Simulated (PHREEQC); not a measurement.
Part of a PHREEQC output (ion-association model, phreeqc.dat) (species under 1e-09 mol/kgw left out):

```
Initial solution 1.

-----------------------------Solution composition------------------------------

	Elements           Molality       Moles

	Cl                2.151e-01   2.151e-01
	Fe(2)             5.300e-03   5.300e-03
	Fe(3)             1.700e-03   1.700e-03
	Mg                3.500e-05   3.500e-05
	S(6)              5.335e-03   5.335e-03

----------------------------Description of solution----------------------------

                                       pH  =   0.798      Charge balance
                                       pe  =   4.000
    Specific Conductance (µS/cm,  75°C)  = 159051
                        Density (g/cm³)  =   0.97954
                               Volume (L)  =   1.02981
                        Activity of water  =   0.993
                 Ionic strength (mol/kgw)  =   2.257e-01
                       Mass of water (kg)  =   1.000e+00
                 Total alkalinity (eq/kg)  =  -2.134e-01
                       Temperature (°C)  =  75.00
                  Electrical balance (eq)  =   1.060e-11
 Percent error, 100*(Cat-|An|)/(Cat+|An|)  =   0.00
                               Iterations  =  15
                                  Total H  = 1.112225e+02
                                  Total O  = 5.552759e+01

---------------------------------Redox couples---------------------------------

	Redox couple             pe  Eh (volts)

	Fe(2)/Fe(3)         10.1441      0.7007

----------------------------Distribution of species----------------------------

                                               Log       Log       Log    mole V
   Species          Molality    Activity  Molality  Activity     Gamma  cm³/mol

   H+              2.050e-01   1.592e-01    -0.688    -0.798    -0.110      0.00
   H2O             5.551e+01   9.927e-01     1.744    -0.003     0.000     18.48
Cl            2.151e-01
   Cl-             2.133e-01   1.456e-01    -0.671    -0.837    -0.166     18.21
   FeCl+2          1.278e-03   3.242e-04    -2.894    -3.489    -0.596     (0)
   FeCl+           3.817e-04   2.743e-04    -3.418    -3.562    -0.144     (0)
   FeCl2+          7.646e-05   5.427e-05    -4.117    -4.265    -0.149     (0)
   FeCl3           7.502e-07   7.902e-07    -6.125    -6.102     0.023     (0)
Fe(2)         5.300e-03
   Fe+2            4.807e-03   1.364e-03    -2.318    -2.865    -0.547    -19.19
   FeCl+           3.817e-04   2.743e-04    -3.418    -3.562    -0.144     (0)
   FeHSO4+         7.949e-05   5.711e-05    -4.100    -4.243    -0.144     (0)
   FeSO4           3.188e-05   3.358e-05    -4.497    -4.474     0.023    -11.56
Fe(3)         1.700e-03
   FeCl+2          1.278e-03   3.242e-04    -2.894    -3.489    -0.596     (0)
   Fe+3            1.847e-04   1.897e-05    -3.734    -4.722    -0.988     (0)
   FeCl2+          7.646e-05   5.427e-05    -4.117    -4.265    -0.149     (0)
   FeHSO4+2        7.485e-05   1.995e-05    -4.126    -4.700    -0.574     (0)
   FeSO4+          4.783e-05   3.394e-05    -4.320    -4.469    -0.149     (0)
   FeOH+2          3.743e-05   9.498e-06    -4.427    -5.022    -0.596     (0)
   FeCl3           7.502e-07   7.902e-07    -6.125    -6.102     0.023     (0)
   Fe(OH)2+        1.385e-07   9.948e-08    -6.858    -7.002    -0.144     (0)
   Fe2(OH)2+4      8.209e-08   4.138e-10    -7.086    -9.383    -2.297     (0)
   Fe(SO4)2-       7.728e-08   5.552e-08    -7.112    -7.256    -0.144     (0)
Mg            3.500e-05
   Mg+2            3.456e-05   1.032e-05    -4.461    -4.986    -0.525    -22.45
   MgSO4           4.375e-07   4.609e-07    -6.359    -6.336     0.023      6.94
S(6)          5.335e-03
   HSO4-           4.846e-03   3.482e-03    -2.315    -2.458    -0.144     41.97
   SO4-2           2.545e-04   6.326e-05    -3.594    -4.199    -0.605     18.04
   FeHSO4+         7.949e-05   5.711e-05    -4.100    -4.243    -0.144     (0)
   FeHSO4+2        7.485e-05   1.995e-05    -4.126    -4.700    -0.574     (0)
   FeSO4+          4.783e-05   3.394e-05    -4.320    -4.469    -0.149     (0)
   FeSO4           3.188e-05   3.358e-05    -4.497    -4.474     0.023    -11.56
   MgSO4           4.375e-07   4.609e-07    -6.359    -6.336     0.023      6.94
   Fe(SO4)2-       7.728e-08   5.552e-08    -7.112    -7.256    -0.144     (0)

------------------------------Saturation indices-------------------------------

  Phase               SI** log IAP   log K(348 K,   1 atm)

  Fe(OH)3(a)       -7.23     -2.34    4.89  Fe(OH)3
  Goethite          0.19     -2.33   -2.52  FeOOH
  H2(g)            -9.80    -12.93   -3.13  H2
  H2O(g)           -0.43     -0.00    0.42  H2O
  Hematite          2.59     -4.67   -7.26  Fe2O3
  Melanterite      -5.31     -7.09   -1.77  FeSO4:7H2O
  O2(g)           -49.61    -52.71   -3.10  O2

**For a gas, SI = log10(fugacity). Fugacity = pressure * phi / 1 atm.
  For ideal gases, phi = 1.
```

**Question.** What share of the Mg does its main species hold, and what mean charge does dissolved Mg carry?

**Answer.** Mg+2 holds 99 % of the Mg; over all its species the charge per Mg is 1.97.

Precipitation was switched off in this run. Saturation is exceeded, for instance for Hematite (slow to form), Goethite (slow to form); the values hold only as long as no solid forms. Away from 25 °C the constants follow the database's enthalpies or fits; those with neither stay at their 25 °C values. Rows of some solids may be left out of the saturation table. The pe isn't typed and stays at its default of 4, so the indices of metals, sulfur and redox gases mean little. Solids whose constants lack an enthalpy keep their 25 °C log K in the table.
